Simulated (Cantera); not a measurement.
A Cantera script and its output.

```python
import numpy as np
import cantera as ct

gas = ct.Solution("gri30.yaml")
gas.TPX = 400, 500000, {'C2H4': 1, 'O2': 4, 'N2': 15}
inlet = ct.Reservoir(gas, clone=True)
gas.equilibrate("HP")  # start burning
reactor = ct.IdealGasConstPressureReactor(gas, energy="on", clone=False)
exhaust = ct.Reservoir(gas, clone=True)
tau = [0.48, 0.19, 0.074, 0.029, 0.011, 0.0045, 0.0018, 0.0007, 0.00027, 0.00011, 4.2e-05][0]
for a, b in ((inlet, reactor), (reactor, exhaust)):
    ct.MassFlowController(a, b, mdot=lambda t: reactor.mass / tau)
net = ct.ReactorNet([reactor])
show = ['C2H4', 'O2', 'CO2', 'OH', 'CH2CO']

rows = []
print(f"{'tau/s':>10s}{'T/K':>9s}" + "".join(f"{s:>11s}" for s in show))
for tau in [0.48, 0.19, 0.074, 0.029, 0.011, 0.0045, 0.0018, 0.0007, 0.00027, 0.00011, 4.2e-05]:
    net.initial_time = 0.0
    net.advance(30 * tau)
    before = gas.X
    net.advance(40 * tau)
    drift = np.max(np.abs(gas.X - before) / (gas.X + 1e-9))
    rows.append([gas.T, *gas[show].X, drift])
    print(f"{tau:10.3e}{gas.T:9.1f}" + "".join(f"{x:11.3e}" for x in gas[show].X))
```

Result:

```
     tau/s      T/K       C2H4         O2        CO2         OH      CH2CO
 4.800e-01   2166.1  1.421e-07  4.814e-02  9.889e-02  2.010e-03  3.747e-08
 1.900e-01   2168.0  3.499e-07  4.870e-02  9.884e-02  2.052e-03  9.376e-08
 7.400e-02   2169.1  8.642e-07  4.922e-02  9.875e-02  2.119e-03  2.378e-07
 2.900e-02   2168.2  2.064e-06  4.962e-02  9.853e-02  2.240e-03  5.955e-07
 1.100e-02   2163.7  4.778e-06  4.997e-02  9.803e-02  2.492e-03  1.514e-06
 4.500e-03   2154.2  9.575e-06  5.037e-02  9.709e-02  2.912e-03  3.483e-06
 1.800e-03   2136.2  1.818e-05  5.104e-02  9.533e-02  3.555e-03  7.889e-06
 7.000e-04   2105.2  3.386e-05  5.224e-02  9.231e-02  4.386e-03  1.755e-05
 2.700e-04   2057.0  6.366e-05  5.423e-02  8.758e-02  5.244e-03  3.758e-05
 1.100e-04   1991.4  1.214e-04  5.723e-02  8.103e-02  5.846e-03  7.500e-05
 4.200e-05   1891.0  2.791e-04  6.281e-02  7.025e-02  5.859e-03  1.622e-04
```

Computed with Cantera and GRI-Mech 3.0 (53 species, 325 reactions). GRI-Mech 3.0 was tuned for natural gas; its chemistry of ethylene as a main component is partial and can be far from experiment.
